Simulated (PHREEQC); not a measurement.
Part of a PHREEQC output (ion-association model, phreeqc.dat) (species under 1e-09 mol/kgw left out):

```
Initial solution 1.

-----------------------------Solution composition------------------------------

	Elements           Molality       Moles

	Cd                4.900e-02   4.900e-02
	Cl                9.800e-02   9.800e-02

----------------------------Description of solution----------------------------

                                       pH  =   5.515      Charge balance
                                       pe  =   4.000
    Specific Conductance (µS/cm,  16°C)  = 3981
                        Density (g/cm³)  =   1.02062
                               Volume (L)  =   0.98860
                        Activity of water  =   0.998
                 Ionic strength (mol/kgw)  =   7.235e-02
                       Mass of water (kg)  =   1.000e+00
                 Total alkalinity (eq/kg)  =  -9.490e-17
                       Temperature (°C)  =  16.00
                           Pressure (atm)  = 300.00
                  Electrical balance (eq)  =  -1.071e-13
 Percent error, 100*(Cat-|An|)/(Cat+|An|)  =  -0.00
                               Iterations  =   8
                                  Total H  = 1.110124e+02
                                  Total O  = 5.550622e+01

----------------------------Distribution of species----------------------------

                                               Log       Log       Log    mole V
   Species          Molality    Activity  Molality  Activity     Gamma  cm³/mol

   H+              3.628e-06   3.057e-06    -5.440    -5.515    -0.074      0.00
   OH-             2.630e-09   2.080e-09    -8.580    -8.682    -0.102     -2.49
   H2O             5.551e+01   9.982e-01     1.744    -0.001     0.000     17.79
Cd            4.900e-02
   CdCl+           3.052e-02   2.456e-02    -1.515    -1.610    -0.094      3.78
   Cd+2            1.394e-02   5.849e-03    -1.856    -2.233    -0.377    -16.09
   CdCl2           4.444e-03   4.518e-03    -2.352    -2.345     0.007     23.14
   CdCl3-          9.119e-05   7.339e-05    -4.040    -4.134    -0.094     76.87
   CdOHCl          3.509e-06   3.568e-06    -5.455    -5.448     0.007     (0)
   CdOH+           1.013e-07   8.156e-08    -6.994    -7.089    -0.094     (0)
   Cd2OH+3         1.511e-08   2.142e-09    -7.821    -8.669    -0.849     (0)
Cl            9.800e-02
   Cl-             5.831e-02   4.634e-02    -1.234    -1.334    -0.100     18.17
   CdCl+           3.052e-02   2.456e-02    -1.515    -1.610    -0.094      3.78
   CdCl2           4.444e-03   4.518e-03    -2.352    -2.345     0.007     23.14
   CdCl3-          9.119e-05   7.339e-05    -4.040    -4.134    -0.094     76.87
   CdOHCl          3.509e-06   3.568e-06    -5.455    -5.448     0.007     (0)

------------------------------Saturation indices-------------------------------

  Phase               SI** log IAP   log K(289 K, 300 atm)

  Cd(OH)2          -4.75      8.79   13.54  Cd(OH)2
  H2(g)           -19.06    -22.30   -3.23  H2
  H2O(g)           -1.65     -0.00    1.64  H2O
  O2(g)           -48.08    -51.06   -2.98  O2

**For a gas, SI = log10(fugacity). Fugacity = pressure * phi / 1 atm.
  For ideal gases, phi = 1.
```

Task: What share of the Cd does its main species hold, and what mean charge does dissolved Cd carry?

Result: CdCl+ holds 62 % of the Cd; over all its species the charge per Cd is 1.19.

No solid was allowed to form. Under pressure, the constants of complexes without a molar volume in the database are unreliable. Rows of some solids may be left out of the saturation table. The pe isn't typed and stays at its default of 4, so the indices of metals, sulfur and redox gases mean little. The printed conductance leaves out ions that have no diffusion coefficient in the database. Solids whose constants lack an enthalpy keep their 25 °C log K in the table. Solids without a molar volume get a wrong pressure term in the table.
